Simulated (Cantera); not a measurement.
## Silicon carbide growth: CH₃SiH₃ + C₃H₈ + H₂

A closed system holds: 1 mol CH₃SiH₃, 0.011 mol C₃H₈, a varied amount of H₂, held at 2.60 mbar.

Method: chemical equilibrium by Gibbs-energy minimisation in Cantera with the NASA 1993 tables (ideal gas, pure condensed phases). Candidate condensed phases: C, C₆H₆, C₇H₈, C₈H₁₈, Si, SiC; 87 gas species. The feed counts by its element totals alone. Rates play no part.

Stable condensed phases:

```
T in K \ n(H₂) in mol
         1.2 2.7   6  13  30  66 150
   2350    A   A   B   B   B   B   C
   2250    A   A   A   A   B   B   C
   2150    A   A   A   A   A   A   B
   2050    A   A   A   A   A   A   A
   1950    A   A   A   A   A   D   D
   1850    A   A   A   A   A   A   D
   1750    A   A   A   A   A   A   D
   1650    A   A   A   A   A   A   A
   1550    A   A   A   A   A   A   A
```

A: C + SiC; B: C; C: gas only; D: SiC.
